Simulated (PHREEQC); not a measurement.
PHREEQC input (Pitzer model, pitzer.dat):

```
SOLUTION 1
  temp 20
  units mol/kgw
  pH 7 charge
  C(4) 0.0065
  K 0.013
  B 0.00013
  Cl 0.0022
  Mg 0.0011
END
```

Output (species under 1e-12 mol/kgw left out):

```
Initial solution 1.

-----------------------------Solution composition------------------------------

	Elements           Molality       Moles

	B                 1.300e-04   1.300e-04
	C(4)              6.500e-03   6.500e-03
	Cl                2.200e-03   2.200e-03
	K                 1.300e-02   1.300e-02
	Mg                1.100e-03   1.100e-03

----------------------------Description of solution----------------------------

                                       pH  =  10.967      Charge balance
                                       pe  =   4.000
    Specific Conductance (µS/cm,  20°C)  = 1626
                        Density (g/cm³)  =   0.99909
                               Volume (L)  =   1.00193
                        Activity of water  =   1.000
                 Ionic strength (mol/kgw)  =   1.948e-02
                       Mass of water (kg)  =   1.000e+00
                 Total alkalinity (eq/kg)  =   1.300e-02
                       Total CO2 (mol/kg)  =   6.500e-03
                       Temperature (°C)  =  20.00
                  Electrical balance (eq)  =  -1.853e-13
 Percent error, 100*(Cat-|An|)/(Cat+|An|)  =  -0.00
                               Iterations  =  15
                         Gamma iterations  =   3
                      Osmotic coefficient  =   0.92855
                         Density of water  =   0.99820
                                  Total H  = 1.110146e+02
                                  Total O  = 5.552699e+01

----------------------------Distribution of species----------------------------

                                                    MacInnes  MacInnes
                                MacInnes       Log       Log       Log    mole V
   Species          Molality    Activity  Molality  Activity     Gamma  cm³/mol

   OH-             7.262e-04   6.349e-04    -3.139    -3.197    -0.058     -4.21
   H+              1.258e-11   1.078e-11   -10.900   -10.967    -0.067      0.00
   H2O             5.551e+01   9.996e-01     1.744    -0.000     0.000     18.05
B             1.300e-04
   B(OH)4-         1.271e-04   1.103e-04    -3.896    -3.957    -0.062     (0)
   B(OH)3          2.069e-06   2.062e-06    -5.684    -5.686    -0.001     38.83
   MgB(OH)4+       8.315e-07   7.115e-07    -6.080    -6.148    -0.068     (0)
C(4)          6.500e-03
   CO3-2           5.024e-03   2.927e-03    -2.299    -2.534    -0.235     -3.94
   HCO3-           8.818e-04   7.673e-04    -3.055    -3.115    -0.060     24.47
   MgCO3           5.947e-04   5.947e-04    -3.226    -3.226     0.000    -17.08
   CO2             1.943e-08   1.946e-08    -7.711    -7.711     0.001     34.19
Cl            2.200e-03
   Cl-             2.200e-03   1.916e-03    -2.658    -2.718    -0.060     18.00
K             1.300e-02
   K+              1.300e-02   1.129e-02    -1.886    -1.947    -0.061      8.93
Mg            1.100e-03
   MgCO3           5.947e-04   5.947e-04    -3.226    -3.226     0.000    -17.08
   Mg+2            4.769e-04   2.574e-04    -3.322    -3.589    -0.268    -21.33
   MgOH+           2.765e-05   2.378e-05    -4.558    -4.624    -0.066     (0)
   MgB(OH)4+       8.315e-07   7.115e-07    -6.080    -6.148    -0.068     (0)

------------------------------Saturation indices-------------------------------

  Phase               SI** log IAP   log K(293 K,   1 atm)

  Bischofite      -13.68     -9.03    4.65  MgCl2:6H2O
  Boric_acid,s     -5.66     -5.69   -0.03  B(OH)3
  Brucite           0.96     -9.98  -10.94  Mg(OH)2
  Carnallite      -18.09    -13.69    4.40  KMgCl3:6H2O
  CO2(g)           -6.30     -7.71   -1.41  CO2
  H2O(g)           -1.63     -0.00    1.63  H2O
  K2B4O7:4H2O     -18.61     -4.70   13.91  K2B4O7:4H2O
  Kalicinite       -5.51    -15.45   -9.94  KHCO3
  KB5O8:4H2O      -24.08    -19.41    4.67  KB5O8:4H2O
  Magnesite         1.69     -6.12   -7.82  MgCO3
  MgCl2_2H2O      -24.01     -9.03   14.98  MgCl2:2H2O
  MgCl2_4H2O      -16.10     -9.03    7.08  MgCl2:4H2O
  Sylvite          -5.51     -4.67    0.84  KCl

**For a gas, SI = log10(fugacity). Fugacity = pressure * phi / 1 atm.
  For ideal gases, phi = 1.
```

Precipitation was switched off in this run. Saturation is exceeded, for instance for Brucite, Magnesite (slow to form); the values hold only as long as no solid forms. Rows of some solids may be left out of the saturation table. The pe isn't typed and stays at its default of 4, so the indices of metals, sulfur and redox gases mean little.
